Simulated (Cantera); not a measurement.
An isothermal, constant-pressure homogeneous reactor starts with C2H4 : O2 : N2 = 0.01 : 0.0021 : 1 (molar parts), equivalence ratio 14, at 1175 K and 500000 Pa.

Computed with Cantera and GRI-Mech 3.0 (53 species, 325 reactions). GRI-Mech 3.0 was tuned for natural gas; its chemistry of ethylene as a main component is partial and can be far from experiment. GRI-Mech 3.0 stops at C3 and has no aromatics, soot or wall deposition, so with more carbon than oxygen in the feed, carbon stays in small species such as C2H2 where larger ones or solid carbon would form.

**Question.** Predict: x(C2H4) at 40.0 s; x(CH4) at 40.0 s; x(CH2CO) at 40.0 s; x(CH3) at 40.0 s; x(HCN) at 40.0 s.

**Answer.** 
- x(C2H4) at 40.0 s = 0.00239 (gas-phase equilibrium 0.000359)
- x(CH4) at 40.0 s = 0.00184 (gas-phase equilibrium 0.00406)
- x(CH2CO) at 40.0 s = 4.51e-8 (gas-phase equilibrium 2.10e-9)
- x(CH3) at 40.0 s = 9.67e-8 (gas-phase equilibrium 5.75e-8)
- x(HCN) at 40.0 s = 4.87e-9 (gas-phase equilibrium 0.00923)
